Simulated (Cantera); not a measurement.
A Cantera script and its output.

```python
import numpy as np
import cantera as ct

gas = ct.Solution("gri30.yaml")


def delay(T, t_max=10):
    gas.TPX = T, 101325, {'C2H4': 1, 'O2': 4.05, 'N2': 24.7}
    reactor = ct.IdealGasReactor(gas, clone=False)
    net = ct.ReactorNet([reactor])
    net.rtol, net.atol = 1e-8, 1e-16
    while net.time < t_max:
        t_old, T_old = net.time, reactor.T
        net.step()
        if reactor.T > T + 400:  # ignition: a rise of 400 K
            return t_old + (T + 400 - T_old) / (reactor.T - T_old) * (net.time - t_old)
    return np.nan


taus = []
for T in [1200, 1275, 1350, 1425, 1500, 1575, 1650]:
    taus.append(delay(T))
    print(f"T0 = {T:6g} K   tau = {taus[-1]:.4e} s")
```

Result:

```
T0 =   1200 K   tau = 4.3780e-04 s
T0 =   1275 K   tau = 1.6861e-04 s
T0 =   1350 K   tau = 9.6005e-05 s
T0 =   1425 K   tau = 6.3345e-05 s
T0 =   1500 K   tau = 4.5221e-05 s
T0 =   1575 K   tau = 3.3942e-05 s
T0 =   1650 K   tau = 2.6384e-05 s
```

Cantera simulation using GRI-Mech 3.0 (53 species, 325 reactions); the numbers are that mechanism's predictions, not measurements. GRI-Mech 3.0 was tuned for natural gas; its chemistry of ethylene as a main component is partial and can be far from experiment.
